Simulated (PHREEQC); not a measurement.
0.12 mol of Quartz (SiO2) reacts with 1 kg of water at 60 °C by the database's rate law, with 0.44 m² per mol, salt factor 1. O2 is buffered at 0.21 atm. The system is closed to CO2. Precipitation was switched off in this run.

Computed with PHREEQC (ion-association model, phreeqc.dat).

Task: Predict SI of Quartz at time (s) = 1250000, 3750000, 1.25e7.

Result: 
| time (s) | SI of Quartz |
|---|---|
| 1250000 | -3.70 |
| 3750000 | -3.22 |
| 1.25e7 | -2.70 |

Species that the database lacks are ignored. Away from 25 °C the constants follow the database's enthalpies or fits; those with neither stay at their 25 °C values.
